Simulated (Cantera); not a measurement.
An adiabatic, constant-pressure homogeneous reactor starts with C₂H₄ : O₂ : N₂ = 1 : 1.67 : 6.27 (molar parts), at 1675 K and 1.10 bar. Integrator tolerance rtol = 1e-08.

Model: GRI-Mech 3.0 (53 species, 325 reactions), integrated in Cantera. GRI-Mech 3.0 was tuned for natural gas; its chemistry of ethylene as a main component is partial and can be far from experiment.

### Question
What does this change do: C2H4 1 to 0.45 parts?

### Answer
```csv
quantity,before,after
time of steepest temperature rise,15.7 µs,17.9 µs
temperature at 2.00 s,2889 K,2807 K
equilibrium temperature,2889 K,2807 K
x(C₂H₄) at 2.00 s,<1e-12 (gas-phase equilibrium <1e-12),<1e-12 (gas-phase equilibrium <1e-12)
x(O₂) at 2.00 s,0.000934 (gas-phase equilibrium 0.000934),0.0449 (gas-phase equilibrium 0.0449)
x(CH₄) at 2.00 s,1.05e-12 (gas-phase equilibrium 1.22e-12),<1e-12 (gas-phase equilibrium <1e-12)
x(OH) at 2.00 s,0.00974 (gas-phase equilibrium 0.00974),0.0203 (gas-phase equilibrium 0.0203)
x(N₂O) at 2.00 s,1.24e-7 (gas-phase equilibrium 1.24e-7),9.11e-7 (gas-phase equilibrium 9.11e-7)
```

### Question
What does this change do: C2H4 1 to 0.39 parts?

### Answer
```
quantity                                                              before                                    after
---------------------------------  -----------------------------------------  ---------------------------------------
time of steepest temperature rise                                    15.7 µs                                  18.6 µs
temperature at 2.00 s                                                 2889 K                                   2751 K
equilibrium temperature                                               2889 K                                   2751 K
x(C₂H₄) at 2.00 s                      <1e-12 (gas-phase equilibrium <1e-12)    <1e-12 (gas-phase equilibrium <1e-12)
x(O₂) at 2.00 s                    0.000934 (gas-phase equilibrium 0.000934)    0.0585 (gas-phase equilibrium 0.0585)
x(CH₄) at 2.00 s                   1.05e-12 (gas-phase equilibrium 1.22e-12)    <1e-12 (gas-phase equilibrium <1e-12)
x(OH) at 2.00 s                      0.00974 (gas-phase equilibrium 0.00974)    0.0180 (gas-phase equilibrium 0.0180)
x(N₂O) at 2.00 s                     1.24e-7 (gas-phase equilibrium 1.24e-7)  9.75e-7 (gas-phase equilibrium 9.75e-7)
```
